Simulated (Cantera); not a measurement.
Charge: 1 mol Ti(NMe2)4, 3.9 mol H2, at 0.133 bar.

Cantera equilibrium calculation (NASA polynomials, part measured and part estimated; ideal gas, pure solids and liquids). Candidate condensed phases: C, C6H6, C7H8, C8H18, Ti, TiC, TiN; 93 gas species. The feed counts by its element totals alone. TiN: taken at fixed stoichiometry. Equilibrium is a limit: real reactors are often held back by kinetics, nucleation or transport. All values below are at 1150 K.

Base state: H2 0.911, N2 0.0864, CH4 0.00259, HCN 1.17e-5 (mole fractions); condensed: C(graphite) + TiN(s).

Task: What changes in the equilibrium state with this change: pressure from 0.133 bar to 1.00 bar?

Result: 
| species | before | after |
|---|---|---|
| H2 | 0.911 | 0.893 |
| N2 | 0.0864 | 0.0878 |
| CH4 | 0.00259 | 0.0187 |
| NH3 | 8.31e-6 | 6.10e-5 |
| HCN | 1.17e-5 | 1.17e-5 |
| C(graphite), mol | 7.95 | 7.68 |
| TiN(s), mol | 1.00 | 1.00 |
